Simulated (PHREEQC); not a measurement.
Solution (25 °C): 0.077 mol FeCl3, 0.28 mol CuCl2, 0.0099 mol H2SO4 and 0.001 mol NaCl per kg of water. Closed to the air; pH follows from the charge balance.

Equilibrium calculation in PHREEQC: ion-association model, wateq4f.dat.

Question: Give the saturation index SI = log(IAP/K) of Atacamite (Cu2(OH)3Cl), Fe(OH)3(a) (Fe(OH)3), Goethite (FeOOH), before anything precipitates. Which could form?

Answer: Atacamite -5.09; Fe(OH)3(a) -2.64; Goethite +3.26. Supersaturated: Goethite. (pH 1.81.)

Ionic strength above about 0.7 mol/kgw puts this run outside the model's range.

A positive SI says that a solid can form, not how fast.
